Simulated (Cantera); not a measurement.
A closed system holds: 1 mol SiC, 0.74 mol CO2, a varied amount of N2, equilibrated at 69.0 mbar.

Method: chemical equilibrium by Gibbs-energy minimisation in Cantera with the NASA 1993 tables (ideal gas, pure condensed phases). Candidate condensed phases: C, Si, SiC, SiO2, Si2N2O, Si3N4; 34 gas species. Mutual solubility and eutectic melting of coexisting phases are not modelled. The numbers say what is thermodynamically allowed, not how fast it happens.

**Question.** What condenses at these points (T in K, n(N2) in mol): (1675, 1.1); (1675, 16); (2125, 16); (1675, 4.8); (1825, 30); (1725, 30); (2125, 2.6)?

**Answer.** 
```csv
T (K),n(N2) in mol,condensed phases,Si condensed (%)
1675,1.1,C + Si2N2O,99.7
1675,16,SiC + Si2N2O,99.2
2125,16,SiC,61.8
1675,4.8,C + SiC + Si2N2O,99.6
1825,30,SiC + Si2N2O,73.7
1725,30,SiC + Si2N2O,96.4
2125,2.6,SiC,62.7
```
